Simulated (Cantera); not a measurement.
A perfectly stirred reactor is fed with C₂H₆ : O₂ : N₂ = 1 : 2.92 : 11 (molar parts), at 2.10 bar; it is adiabatic with a 675 K inlet, and is followed from long to short residence time, starting on the burning branch (τ in s: 0.064, 0.033, 0.017, 0.0091, 0.0048, 0.0025, 0.0013, 0.00068, 0.00036, 0.00019, 9.8e-05, 5.1e-05, 2.7e-05).

Computed with Cantera and GRI-Mech 3.0 (53 species, 325 reactions).

### Question
What does this change do: N2 11 to 8.1 parts?

### Answer
```tsv
quantity	before	after
blow-out, bracketed by the residence times tried	burning at 27.0 µs, the shortest tried	burning at 27.0 µs, the shortest tried
x(C₂H₆) at τ = 64.0 ms	1.13e-7	4.94e-8
x(O₂) at τ = 64.0 ms	0.000716	0.00314
x(NO₂) at τ = 64.0 ms	6.98e-8	4.05e-7
x(N₂O) at τ = 64.0 ms	7.96e-8	2.19e-7
x(HCN) at τ = 64.0 ms	9.49e-7	2.93e-7
x(C₂H₆) at τ = 1.30 ms	4.48e-6	2.37e-6
x(O₂) at τ = 1.30 ms	0.00352	0.00553
x(NO₂) at τ = 1.30 ms	6.43e-8	2.20e-7
x(N₂O) at τ = 1.30 ms	1.13e-7	1.97e-7
x(HCN) at τ = 1.30 ms	6.27e-6	4.39e-6
```
